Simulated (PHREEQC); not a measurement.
Part of a PHREEQC output (ion-association model, phreeqc.dat) (species under 1e-09 mol/kgw left out):

```
Initial solution 1.

-----------------------------Solution composition------------------------------

	Elements           Molality       Moles

	F                 3.100e-03   3.100e-03
	N(-3)             1.300e-02   1.300e-02

----------------------------Description of solution----------------------------

                                       pH  =   9.765      Charge balance
                                       pe  =   4.000
    Specific Conductance (µS/cm,  25°C)  = 400
                        Density (g/cm³)  =   0.99704
                               Volume (L)  =   1.00326
                        Activity of water  =   1.000
                 Ionic strength (mol/kgw)  =   3.163e-03
                       Mass of water (kg)  =   1.000e+00
                 Total alkalinity (eq/kg)  =   9.900e-03
                       Temperature (°C)  =  25.00
                  Electrical balance (eq)  =   2.452e-11
 Percent error, 100*(Cat-|An|)/(Cat+|An|)  =   0.00
                               Iterations  =   6
                                  Total H  = 1.110547e+02
                                  Total O  = 5.550628e+01

----------------------------Distribution of species----------------------------

                                               Log       Log       Log    mole V
   Species          Molality    Activity  Molality  Activity     Gamma  cm³/mol

   OH-             6.264e-05   5.887e-05    -4.203    -4.230    -0.027     -4.08
   H2O             5.551e+01   9.997e-01     1.744    -0.000     0.000     18.07
F             3.100e-03
   F-              3.100e-03   2.914e-03    -2.509    -2.536    -0.027     -1.29
N(-3)         1.300e-02
   NH3             9.837e-03   9.845e-03    -2.007    -2.007     0.000     24.42
   NH4+            3.163e-03   2.969e-03    -2.500    -2.527    -0.027     17.98

------------------------------Saturation indices-------------------------------

  Phase               SI** log IAP   log K(298 K,   1 atm)

  H2(g)           -27.58    -30.68   -3.10  H2
  H2O(g)           -1.50     -0.00    1.50  H2O
  NH3(g)           -3.80     -2.01    1.80  NH3
  O2(g)           -28.13    -31.02   -2.89  O2

**For a gas, SI = log10(fugacity). Fugacity = pressure * phi / 1 atm.
  For ideal gases, phi = 1.
```

Q: What share of the N does its main species hold, and what mean charge does dissolved N carry?

A: NH3 holds 76 % of the N; over all its species the charge per N is 0.24.

This is a speciation only: nothing precipitates in the calculation. Complexes and solids missing from the database can't appear. Rows of some solids may be left out of the saturation table. The pe isn't typed and stays at its default of 4, so the indices of metals, sulfur and redox gases mean little.
